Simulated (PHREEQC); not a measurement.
Part of a PHREEQC output (ion-association model, phreeqc.dat) (species under 1e-09 mol/kgw left out):

```
Initial solution 1.

-----------------------------Solution composition------------------------------

	Elements           Molality       Moles

	Al                2.800e-01   2.800e-01
	Cl                9.510e-01   9.510e-01
	Fe(3)             3.700e-02   3.700e-02

----------------------------Description of solution----------------------------

                                       pH  =   2.584      Charge balance
                                       pe  =   4.000
    Specific Conductance (µS/cm,  25°C)  = 47475
                        Density (g/cm³)  =   1.03372
                               Volume (L)  =   1.00937
                        Activity of water  =   0.979
                 Ionic strength (mol/kgw)  =   1.780e+00
                       Mass of water (kg)  =   1.000e+00
                 Total alkalinity (eq/kg)  =  -7.400e-02
                       Temperature (°C)  =  25.00
                  Electrical balance (eq)  =  -7.844e-13
 Percent error, 100*(Cat-|An|)/(Cat+|An|)  =  -0.00
                               Iterations  =  13
                                  Total H  = 1.110196e+02
                                  Total O  = 5.550979e+01

----------------------------Distribution of species----------------------------

                                               Log       Log       Log    mole V
   Species          Molality    Activity  Molality  Activity     Gamma  cm³/mol

   H+              3.574e-03   2.603e-03    -2.447    -2.584    -0.138      0.00
   H2O             5.551e+01   9.791e-01     1.744    -0.009     0.000     18.07
Al            2.800e-01
   Al+3            2.796e-01   1.614e-02    -0.553    -1.792    -1.239    -39.56
   AlOH+2          3.880e-04   6.031e-05    -3.411    -4.220    -0.808    -26.38
   Al(OH)2+        2.831e-07   1.778e-07    -6.548    -6.750    -0.202     (0)
Cl            9.510e-01
   Cl-             9.088e-01   5.322e-01    -0.042    -0.274    -0.232     19.23
   FeCl+2          1.985e-02   2.785e-03    -1.702    -2.555    -0.853     (0)
   FeCl2+          1.082e-02   6.621e-03    -1.966    -2.179    -0.213     (0)
   FeCl3           2.339e-04   3.524e-04    -3.631    -3.453     0.178     (0)
Fe(3)         3.700e-02
   FeCl+2          1.985e-02   2.785e-03    -1.702    -2.555    -0.853     (0)
   FeCl2+          1.082e-02   6.621e-03    -1.966    -2.179    -0.213     (0)
   Fe+3            3.001e-03   1.733e-04    -2.523    -3.761    -1.239     (0)
   FeOH+2          2.998e-03   4.207e-04    -2.523    -3.376    -0.853     (0)
   FeCl3           2.339e-04   3.524e-04    -3.631    -3.453     0.178     (0)
   Fe(OH)2+        8.345e-05   5.240e-05    -4.079    -4.281    -0.202     (0)
   Fe2(OH)2+4      9.656e-06   4.764e-06    -5.015    -5.322    -0.307     (0)
   Fe3(OH)4+5      1.573e-07   5.216e-08    -6.803    -7.283    -0.479     (0)
   Fe(OH)3         1.685e-09   2.539e-09    -8.773    -8.595     0.178     (0)

------------------------------Saturation indices-------------------------------

  Phase               SI** log IAP   log K(298 K,   1 atm)

  Al(OH)3(a)       -4.87      5.93   10.80  Al(OH)3
  Fe(OH)3(a)       -0.93      3.96    4.89  Fe(OH)3
  Gibbsite         -2.18      5.93    8.11  Al(OH)3
  Goethite          4.97      3.97   -1.00  FeOOH
  H2(g)           -13.22    -16.32   -3.10  H2
  H2O(g)           -1.51     -0.01    1.50  H2O
  Hematite         11.96      7.96   -4.01  Fe2O3
  O2(g)           -56.87    -59.76   -2.89  O2

**For a gas, SI = log10(fugacity). Fugacity = pressure * phi / 1 atm.
  For ideal gases, phi = 1.
```

**Question.** What share of the Cl does its main species hold, and what mean charge does dissolved Cl carry?

**Answer.** Cl- holds 96 % of the Cl; over all its species the charge per Cl is -0.90.

No solid was allowed to form. Examples of supersaturated solids here: Hematite (slow to form), Goethite (slow to form). Others may be too. Caution: at this ionic strength the ion-association model is outside its range; a Pitzer model would be the better tool where its parameters exist. Species that the database lacks are ignored. Rows of some solids may be left out of the saturation table. The pe isn't typed and stays at its default of 4, so the indices of metals, sulfur and redox gases mean little. The printed conductance leaves out ions that have no diffusion coefficient in the database.
